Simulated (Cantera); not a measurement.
Input (Python, Cantera) and output of one run.

```python
import numpy as np
import cantera as ct

gas_names = """
    Pb NO2 PbO N O
""".split()
cond_names = """
    PbO(rd) PbO(yw) PbO(L) Pb(cr) Pb(L)
""".split()


# ... load() reads the species with a 1 bar reference pressure and builds the phases ...
species = {s.name: s for s in load("nasa_gas.yaml", gas_names) + load("nasa_condensed.yaml", cond_names)}
# Each term lists the table entries of one substance; the one whose range holds T is used.
reactions = {
    '2 Pb(g) + NO2(g) = 2 PbO(g) + N(g)':
        [(-2, ['Pb']), (-1, ['NO2']), (2, ['PbO']), (1, ['N'])],
    'PbO = Pb + O(g)':
        [(-1, ['PbO(rd)', 'PbO(yw)', 'PbO(L)']), (1, ['Pb(cr)', 'Pb(L)']), (1, ['O'])],
}


def pick(names, T):
    return next(species[n] for n in names if species[n].thermo.min_temp <= T <= species[n].thermo.max_temp)


results = []
for label, terms in reactions.items():
    print(label)
    print("     T/K   dH/kJ  dS/(J/K)   dG/kJ   log10 K")
    for T in [300, 773, 973, 1173, 1373, 1573]:
        used = [(nu, pick(names, T)) for nu, names in terms]
        dH = sum(nu * s.thermo.h(T) for nu, s in used) / 1e6
        dS = sum(nu * s.thermo.s(T) for nu, s in used) / 1e3
        dG = dH - T * dS / 1e3
        logK = -dG * 1e6 / (ct.gas_constant * T * np.log(10))
        results.append((label, T, dH, dS, dG, logK, [s.name for _, s in used]))
        print(f"{T:8g} {dH:8.1f} {dS:8.1f} {dG:8.1f} {logK:8.2f}")
```

Result:

```
2 Pb(g) + NO2(g) = 2 PbO(g) + N(g)
     T/K   dH/kJ  dS/(J/K)   dG/kJ   log10 K
     300    188.7     42.5    175.9   -30.63
     773    191.1     47.8    154.2   -10.42
     973    191.4     48.1    144.6    -7.76
    1173    191.4     48.1    134.9    -6.01
    1373    191.2     48.0    125.3    -4.77
    1573    190.5     47.5    115.8    -3.84
PbO = Pb + O(g)
     T/K   dH/kJ  dS/(J/K)   dG/kJ   log10 K
     300    468.6    159.5    420.7   -73.25
     773    471.8    165.1    344.2   -23.26
     973    470.7    163.9    311.3   -16.71
    1173    443.4    140.2    279.0   -12.42
    1373    440.3    137.7    251.2    -9.56
    1573    437.2    135.6    223.9    -7.43
```

Cantera with NASA thermochemical tables; ideal gases at 1 bar, condensed phases pure. Condensed species are held in their standard states even where they would react or evaporate.
